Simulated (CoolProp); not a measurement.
The fluid at 267.66 K and 0.0573 MPa flows at 18 m/s in a round tube of 12.7 mm bore and 0.25 µm roughness, fully developed (64/Re and Nu = 3.66 if laminar; Colebrook and Gnielinski if turbulent). The same conditions are run with several fluids, on thermodynamics alone (safety and materials aside).

The numbers come from the reference Helmholtz-energy equation of state of each fluid (n-butane: Bücker 2006; isobutane: Bücker 2006; propylene: Lemmon 2013; R1234ze(E): Thol 2016; R13: Platzer 1990) in CoolProp. The equations of Platzer and Polt are older, rougher fits.

Rank n-butane, isobutane, propylene, R1234ze(E), R13 by Reynolds number, highest first.

R1234ze(E) (61900), n-butane (52700), isobutane (51800), R13 (47800), propylene (32700)

| fluid | Darcy friction factor | pressure drop (Pa/m) | heat-transfer coefficient (W/(m² K)) | mass flow (kg/h) |
|---|---|---|---|---|
| n-butane | 0.0207 | 405 | 125 | 12.6 |
| isobutane | 0.0208 | 406 | 122 | 12.5 |
| propylene | 0.0231 | 322 | 88.7 | 9.00 |
| R1234ze(E) | 0.0200 | 764 | 121 | 24.6 |
| R13 | 0.0212 | 732 | 86.2 | 22.2 |

Transport values come from each fluid's own correlations; those of propylene, R1234ze(E), R13 are estimates that may be off by 10 % or more.
